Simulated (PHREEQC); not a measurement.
Part of a PHREEQC output (ion-association model, phreeqc.dat) (species under 1e-09 mol/kgw left out):

```
Initial solution 1.

-----------------------------Solution composition------------------------------

	Elements           Molality       Moles

	Cl                1.200e-03   1.200e-03
	Li                1.980e-04   1.980e-04
	Mn(2)             1.400e-01   1.400e-01
	S(6)              1.401e-01   1.401e-01

----------------------------Description of solution----------------------------

                                       pH  =   3.827      Charge balance
                                       pe  =   4.000
    Specific Conductance (µS/cm,  76°C)  = 20609
                        Density (g/cm³)  =   0.99406
                               Volume (L)  =   1.02729
                        Activity of water  =   0.997
                 Ionic strength (mol/kgw)  =   2.227e-01
                       Mass of water (kg)  =   1.000e+00
                 Total alkalinity (eq/kg)  =  -1.200e-03
                       Temperature (°C)  =  76.00
                  Electrical balance (eq)  =  -6.969e-13
 Percent error, 100*(Cat-|An|)/(Cat+|An|)  =  -0.00
                               Iterations  =   9
                                  Total H  = 1.110136e+02
                                  Total O  = 5.606661e+01

----------------------------Distribution of species----------------------------

                                               Log       Log       Log    mole V
   Species          Molality    Activity  Molality  Activity     Gamma  cm³/mol

   H+              1.917e-04   1.489e-04    -3.717    -3.827    -0.110      0.00
   OH-             2.136e-09   1.439e-09    -8.670    -8.842    -0.171     -3.55
   H2O             5.551e+01   9.966e-01     1.744    -0.001     0.000     18.49
Cl            1.200e-03
   Cl-             1.130e-03   7.719e-04    -2.947    -3.112    -0.165     18.17
   MnCl+           7.022e-05   4.987e-05    -4.154    -4.302    -0.149      1.31
   MnCl2           1.596e-08   1.680e-08    -7.797    -7.775     0.022     49.73
Li            1.980e-04
   Li+             1.865e-04   1.362e-04    -3.729    -3.866    -0.137     -1.88
   LiSO4-          1.146e-05   8.137e-06    -4.941    -5.090    -0.149     (0)
Mn(2)         1.400e-01
   MnSO4           8.415e-02   8.858e-02    -1.075    -1.053     0.022      9.51
   Mn+2            5.578e-02   1.586e-02    -1.254    -1.800    -0.546    -17.96
   MnCl+           7.022e-05   4.987e-05    -4.154    -4.302    -0.149      1.31
   MnOH+           1.338e-07   9.499e-08    -6.874    -7.022    -0.149     (0)
   MnCl2           1.596e-08   1.680e-08    -7.797    -7.775     0.022     49.73
S(6)          1.401e-01
   MnSO4           8.415e-02   8.858e-02    -1.075    -1.053     0.022      9.51
   SO4-2           5.493e-02   1.369e-02    -1.260    -1.864    -0.604     17.98
   HSO4-           1.008e-03   7.245e-04    -2.996    -3.140    -0.144     41.96
   LiSO4-          1.146e-05   8.137e-06    -4.941    -5.090    -0.149     (0)

------------------------------Saturation indices-------------------------------

  Phase               SI** log IAP   log K(349 K,   1 atm)

  H2(g)           -15.86    -18.99   -3.13  H2
  H2O(g)           -0.41     -0.00    0.40  H2O
  Hausmannite     -17.04     33.21   50.25  Mn3O4
  Manganite       -11.66     13.68   25.34  MnOOH
  O2(g)           -37.24    -40.34   -3.10  O2
  Pyrochroite      -9.35      5.85   15.20  Mn(OH)2
  Pyrolusite      -12.90     21.50   34.41  MnO2:H2O

**For a gas, SI = log10(fugacity). Fugacity = pressure * phi / 1 atm.
  For ideal gases, phi = 1.
```

What share of the Li does its main species hold, and what mean charge does dissolved Li carry?

Li+ holds 94 % of the Li; over all its species the charge per Li is 0.88.

No solid was allowed to form. Away from 25 °C the constants follow the database's enthalpies or fits; those with neither stay at their 25 °C values. Rows of some solids may be left out of the saturation table. The pe isn't typed and stays at its default of 4, so the indices of metals, sulfur and redox gases mean little. Solids whose constants lack an enthalpy keep their 25 °C log K in the table.
